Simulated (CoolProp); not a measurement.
A simple Rankine cycle with R1234yf: condensing at 297.15 K, boiler at 1.77 MPa, turbine inlet 341.6 K, turbine efficiency 0.9, pump efficiency 0.7, no recuperator. Each further row changes one setting.

The numbers come from the reference Helmholtz-energy equation of state, Lemmon 2022 in CoolProp.

```
case                             thermal efficiency (%)  net work (kJ/kg)  heat in (kJ/kg)  turbine exit temperature (K)  volume ratio over the turbine
-------------------------------  ----------------------  ----------------  ---------------  ----------------------------  -----------------------------
as stated                                           8.6              14.7              171                         306.8                           2.97
turbine inlet 361.6 K                               8.6              17.0              197                         329.5                           2.82
condensing temperature 289.15 K                       …                 …              182                         300.1                           3.76
boiler pressure 1.24 MPa                            5.9              10.7              183                         321.9                           1.92
turbine efficiency 0.8                              7.5              12.9              171                         308.5                              …
```

Problem. What belongs in the gaps?

Solution. 
- condensing temperature 289.15 K, thermal efficiency (%): 10.2
- condensing temperature 289.15 K, net work (kJ/kg): 18.5
- turbine efficiency 0.8, volume ratio over the turbine: 2.99
